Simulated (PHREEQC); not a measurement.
PHREEQC input (ion-association model, phreeqc.dat):

```
SOLUTION_MASTER_SPECIES
  Tma  Tma+  0  Tma  74.145  # tetramethylammonium, taken as a free cation
SOLUTION_SPECIES
  Tma+ = Tma+
    -log_k 0
    -gamma 4.0 0
SOLUTION 1
  temp 60
  units mmol/kgw
  pH 7 charge
  F 92.65
  Tma 0.65
  Si 11
END
```

Output:

```
Initial solution 1.

-----------------------------Solution composition------------------------------

	Elements           Molality       Moles

	F                 9.265e-02   9.265e-02
	Si                1.100e-02   1.100e-02
	Tma               6.500e-04   6.500e-04

----------------------------Description of solution----------------------------

                                       pH  =   1.724      Charge balance
                                       pe  =   4.000
    Specific Conductance (µS/cm,  60°C)  = 12950
                        Density (g/cm³)  =   0.98451
                               Volume (L)  =   1.01793
                        Activity of water  =   0.999
                 Ionic strength (mol/kgw)  =   3.351e-02
                       Mass of water (kg)  =   1.000e+00
                 Total alkalinity (eq/kg)  =  -9.200e-02
                       Temperature (°C)  =  60.00
                  Electrical balance (eq)  =  -1.015e-14
 Percent error, 100*(Cat-|An|)/(Cat+|An|)  =  -0.00
                               Iterations  =  12
                                  Total H  = 1.110608e+02
                                  Total O  = 5.550639e+01

----------------------------Distribution of species----------------------------

                                               Log       Log       Log    mole V
   Species          Molality    Activity  Molality  Activity     Gamma  cm³/mol

   H+              2.191e-02   1.889e-02    -1.659    -1.724    -0.064      0.00
   OH-             6.172e-12   5.106e-12   -11.210   -11.292    -0.082     -3.72
   H2O             5.551e+01   9.990e-01     1.744    -0.000     0.000     18.32
F             9.265e-02
   HF              2.620e-02   2.640e-02    -1.582    -1.578     0.003     13.56
   SiF6-2          1.096e-02   5.416e-03    -1.960    -2.266    -0.306     43.69
   F-              5.759e-04   4.764e-04    -3.240    -3.322    -0.082     -1.60
   HF2-            6.631e-05   5.528e-05    -4.178    -4.257    -0.079     22.80
H(0)          3.669e-15
   H2              1.834e-15   1.849e-15   -14.736   -14.733     0.003     28.58
O(0)          0.000e+00
   O2              0.000e+00   0.000e+00   -52.809   -52.806     0.003     32.38
Si            1.100e-02
   SiF6-2          1.096e-02   5.416e-03    -1.960    -2.266    -0.306     43.69
   H4SiO4          4.245e-05   4.278e-05    -4.372    -4.369     0.003     50.07
   H3SiO4-         1.073e-12   8.921e-13   -11.969   -12.050    -0.080     28.15
   H2SiO4-2        4.097e-23   2.051e-23   -22.388   -22.688    -0.300     (0)
Tma           6.500e-04
   Tma+            6.500e-04   5.403e-04    -3.187    -3.267    -0.080     (0)

------------------------------Saturation indices-------------------------------

  Phase               SI** log IAP   log K(333 K,   1 atm)

  Chalcedony       -1.18     -4.37   -3.19  SiO2
  H2(g)           -11.59    -14.73   -3.14  H2
  H2O(g)           -0.71     -0.00    0.71  H2O
  O2(g)           -49.74    -52.81   -3.06  O2
  Quartz           -0.85     -4.37   -3.52  SiO2
  SiO2(a)          -1.91     -4.37   -2.45  SiO2

**For a gas, SI = log10(fugacity). Fugacity = pressure * phi / 1 atm.
  For ideal gases, phi = 1.
```

Precipitation was switched off in this run. (CH3)4N+ isn't in the database: it is added as a free cation with an ion size of 4 Å. Away from 25 °C the constants follow the database's enthalpies or fits; those with neither stay at their 25 °C values. SiF6-2 is the database's only silicon fluoride. Rows of some solids may be left out of the saturation table. The pe isn't typed and stays at its default of 4, so the indices of metals, sulfur and redox gases mean little. The printed conductance leaves out ions that have no diffusion coefficient in the database. Solids whose constants lack an enthalpy keep their 25 °C log K in the table.
